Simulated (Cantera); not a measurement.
An adiabatic, constant-pressure homogeneous reactor starts with 7.47 % C2H4, 18.7 % O2, 70.3 % N2, 3.59 % H2, equivalence ratio 1.3, at 1025 K and 825 Torr.

Computed with Cantera and GRI-Mech 3.0 (53 species, 325 reactions). GRI-Mech 3.0 was tuned for natural gas; its chemistry of ethylene as a main component is partial and can be far from experiment.

Task: Predict: time of steepest temperature rise; temperature at 0.700 s; equilibrium temperature; x(O2) at 0.700 s; x(H2O) at 0.700 s; x(NO) at 0.700 s.

Result: 
```json
{
  "time_of_steepest_temperature_rise": "23.4 ms",
  "temperature at 0.700 s": "2693 K",
  "equilibrium_temperature": "2693 K",
  "x(O2) at 0.700 s": "0.00340 (gas-phase equilibrium 0.00340)",
  "x(H2O) at 0.700 s": "0.134 (gas-phase equilibrium 0.134)",
  "x(NO) at 0.700 s": "0.00369 (gas-phase equilibrium 0.00369)"
}
```
